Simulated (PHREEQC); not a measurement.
0.083 g of hydrous ferric oxide (600 m²/g; 0.2 weak and 0.005 strong sites per Fe, Dzombak-Morel constants, diffuse double layer) in 1 kg of water with 0.01 mol/kgw of an inert sodium salt and 1.8e-06 mol/kgw CuCl2 and 0.00021 mol/kgw BaCl2, at 25 °C; the pH is set by adding NaOH or the inert anion's acid. O2 is buffered at 0.21 atm. CO2 from the air is kept out. Precipitation was switched off in this run.

All values are PHREEQC results (ion-association model, wateq4f.dat), not measurements.

```tsv
pH	Cu sorbed (%)	Ba sorbed (%)	surface charge σ (C/m²)	surface potential ψ (mV)
3	0.0	0.0	0.326	202
4.33	3.3	0.0	0.181	175
5	(withheld)	0.0	0.116	152
5.67	(withheld)	0.0	0.069	125
7	99.8	(withheld)	0.018	62
8.33	99.4	2.3	-0.001	-6
9	99.2	4.7	-0.010	-40
9.67	97.4	17.0	-0.017	-58
11	22.2	38.9	-0.021	-66
```

Q: What belongs in the gaps?

A: 
- 5, Cu sorbed (%): 31.6
- 5.67, Cu sorbed (%): 85.4
- 7, Ba sorbed (%): 0.3

Along this series the solution becomes supersaturated in solids that the run did not let form, among them Tenorite. The database's constant for dissolved Cu(OH)2 is higher than later reviews accept. The oxide is taken as insoluble; below pH 4 it would dissolve.
